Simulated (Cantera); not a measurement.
An isothermal, constant-pressure homogeneous reactor starts with CH4 : CO2 = 1 : 0.69 (molar parts), at 1223 K and 1.18 atm. Integrator tolerance rtol = 1e-08.

Cantera simulation using GRI-Mech 3.0 (53 species, 325 reactions); the numbers are that mechanism's predictions, not measurements.

Problem. What does this change do: temperature 1223 to 2100 K?

Solution. 
```tsv
quantity	before	after
x(CH4) at 4.00 s	0.588 (gas-phase equilibrium 0.100)	0.000883 (gas-phase equilibrium 0.000883)
x(CO2) at 4.00 s	0.408 (gas-phase equilibrium 0.000105)	4.22e-7 (gas-phase equilibrium 4.23e-7)
x(CH2O) at 4.00 s	6.06e-8 (gas-phase equilibrium 1.17e-7)	1.08e-7 (gas-phase equilibrium 1.08e-7)
x(H2O2) at 4.00 s	<1e-12 (gas-phase equilibrium <1e-12)	<1e-12 (gas-phase equilibrium <1e-12)
x(CH2) at 4.00 s	<1e-12 (gas-phase equilibrium <1e-12)	3.55e-7 (gas-phase equilibrium 3.55e-7)
x(CH3) at 4.00 s	3.89e-6 (gas-phase equilibrium 7.95e-7)	6.66e-5 (gas-phase equilibrium 6.66e-5)
```
